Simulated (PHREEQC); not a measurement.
PHREEQC input (ion-association model, wateq4f.dat):

```
SOLUTION 1
  temp 5
  units mol/kgw
  pH 7 charge
  N(5) 0.0138
  Ba 0.0069
END
```

Output:

```
Initial solution 1.

-----------------------------Solution composition------------------------------

	Elements           Molality       Moles

	Ba                6.900e-03   6.900e-03
	N(5)              1.380e-02   1.380e-02

----------------------------Description of solution----------------------------

                                       pH  =   7.345      Charge balance
                                       pe  =   4.000
                        Activity of water  =   1.000
                 Ionic strength (mol/kgw)  =   2.070e-02
                       Mass of water (kg)  =   1.000e+00
                 Total alkalinity (eq/kg)  =  -1.746e-16
                       Temperature (°C)  =   5.00
                  Electrical balance (eq)  =  -2.643e-11
 Percent error, 100*(Cat-|An|)/(Cat+|An|)  =  -0.00
                               Iterations  =   3
                                  Total H  = 1.110124e+02
                                  Total O  = 5.554762e+01

----------------------------Distribution of species----------------------------

                                               Log       Log       Log    mole V
   Species          Molality    Activity  Molality  Activity     Gamma  cm³/mol

   H+              5.068e-08   4.516e-08    -7.295    -7.345    -0.050      0.00
   OH-             4.720e-08   4.101e-08    -7.326    -7.387    -0.061     (0)
   H2O             5.551e+01   9.996e-01     1.744    -0.000     0.000     18.02
Ba            6.900e-03
   Ba+2            6.900e-03   4.058e-03    -2.161    -2.392    -0.230     (0)
   BaOH+           3.476e-09   3.044e-09    -8.459    -8.517    -0.058     (0)
H(0)          3.558e-26
   H2              1.779e-26   1.788e-26   -25.750   -25.748     0.002     (0)
N(5)          1.380e-02
   NO3-            1.380e-02   1.195e-02    -1.860    -1.922    -0.062     (0)
O(0)          0.000e+00
   O2              0.000e+00   0.000e+00   -47.805   -47.803     0.002     (0)

------------------------------Saturation indices-------------------------------

  Phase               SI** log IAP   log K(278 K,   1 atm)

  H2(g)           -22.69    -25.75   -3.06  H2
  H2O(g)           -2.06     -0.00    2.06  H2O
  O2(g)           -45.09    -47.80   -2.71  O2

**For a gas, SI = log10(fugacity). Fugacity = pressure * phi / 1 atm.
  For ideal gases, phi = 1.
```

Precipitation was switched off in this run. Species that the database lacks are ignored. Away from 25 °C the constants follow the database's enthalpies or fits; those with neither stay at their 25 °C values. Rows of some solids may be left out of the saturation table. The pe isn't typed and stays at its default of 4, so the indices of metals, sulfur and redox gases mean little. Solids whose constants lack an enthalpy keep their 25 °C log K in the table.
